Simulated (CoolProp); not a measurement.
The fluid at 293.15 K and 0.119 MPa is throttled through a valve to 0.0786 MPa with no heat exchange. The same conditions are run with several fluids, on thermodynamics alone (safety and materials aside).

The numbers come from the reference Helmholtz-energy equation of state of each fluid (CF3OCH3 (HFE-143m): Akasaka 2012; oxygen: Schmidt 1985; R1234yf: Lemmon 2022; c-C4F8 (RC318): Platzer 1990; C3F8 (R218): Lemmon 2006) in CoolProp. The equations of Platzer and Polt are older, rougher fits.

Rank CF3OCH3 (HFE-143m), oxygen, R1234yf, c-C4F8 (RC318), C3F8 (R218) by temperature change (K), highest first.

oxygen (-0.1), C3F8 (R218) (-0.5), c-C4F8 (RC318) (-0.7), R1234yf (-0.8), CF3OCH3 (HFE-143m) (-1.0)

| fluid | final density (kg/m³) |
|---|---|
| CF3OCH3 (HFE-143m) | 3.31 |
| oxygen | 1.03 |
| R1234yf | 3.76 |
| c-C4F8 (RC318) | 6.63 |
| C3F8 (R218) | 6.18 |
